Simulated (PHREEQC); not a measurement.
PHREEQC input (ion-association model, phreeqc.dat):

```
SOLUTION 1
  temp 25
  units mmol/kgw
  pH 7 charge
  S(6) 1.2
  Na 5.2
  C(4) 2
END
```

Output (species under 1e-08 mol/kgw left out):

```
Initial solution 1.

-----------------------------Solution composition------------------------------

	Elements           Molality       Moles

	C(4)              2.000e-03   2.000e-03
	Na                5.200e-03   5.200e-03
	S(6)              1.200e-03   1.200e-03

----------------------------Description of solution----------------------------

                                       pH  =   9.928      Charge balance
                                       pe  =   4.000
    Specific Conductance (µS/cm,  25°C)  = 565
                        Density (g/cm³)  =   0.99736
                               Volume (L)  =   1.00300
                        Activity of water  =   1.000
                 Ionic strength (mol/kgw)  =   6.971e-03
                       Mass of water (kg)  =   1.000e+00
                 Total alkalinity (eq/kg)  =   2.800e-03
                       Total CO2 (mol/kg)  =   2.000e-03
                       Temperature (°C)  =  25.00
                  Electrical balance (eq)  =  -5.235e-16
 Percent error, 100*(Cat-|An|)/(Cat+|An|)  =  -0.00
                               Iterations  =   9
                                  Total H  = 1.110138e+02
                                  Total O  = 5.551711e+01

----------------------------Distribution of species----------------------------

                                               Log       Log       Log    mole V
   Species          Molality    Activity  Molality  Activity     Gamma  cm³/mol

   OH-             9.369e-05   8.567e-05    -4.028    -4.067    -0.039     -4.05
   H2O             5.551e+01   9.999e-01     1.744    -0.000     0.000     18.07
C(4)          2.000e-03
   HCO3-           1.290e-03   1.184e-03    -2.889    -2.927    -0.037     24.75
   CO3-2           6.617e-04   4.702e-04    -3.179    -3.328    -0.148     -5.07
   NaCO3-          4.497e-05   4.118e-05    -4.347    -4.385    -0.038     -0.95
   NaHCO3          3.128e-06   3.133e-06    -5.505    -5.504     0.001      1.80
   CO2             3.141e-07   3.146e-07    -6.503    -6.502     0.001     34.43
Na            5.200e-03
   Na+             5.130e-03   4.704e-03    -2.290    -2.328    -0.038     -1.40
   NaCO3-          4.497e-05   4.118e-05    -4.347    -4.385    -0.038     -0.95
   NaSO4-          2.142e-05   1.967e-05    -4.669    -4.706    -0.037     14.18
   NaHCO3          3.128e-06   3.133e-06    -5.505    -5.504     0.001      1.80
S(6)          1.200e-03
   SO4-2           1.179e-03   8.342e-04    -2.929    -3.079    -0.150     14.71
   NaSO4-          2.142e-05   1.967e-05    -4.669    -4.706    -0.037     14.18

------------------------------Saturation indices-------------------------------

  Phase               SI** log IAP   log K(298 K,   1 atm)

  CO2(g)           -5.03     -6.50   -1.47  CO2
  H2(g)           -27.90    -31.01   -3.10  H2
  H2O(g)           -1.50     -0.00    1.50  H2O
  O2(g)           -27.48    -30.37   -2.89  O2

**For a gas, SI = log10(fugacity). Fugacity = pressure * phi / 1 atm.
  For ideal gases, phi = 1.
```

This is a speciation only: nothing precipitates in the calculation. Rows of some solids may be left out of the saturation table. The pe isn't typed and stays at its default of 4, so the indices of metals, sulfur and redox gases mean little.
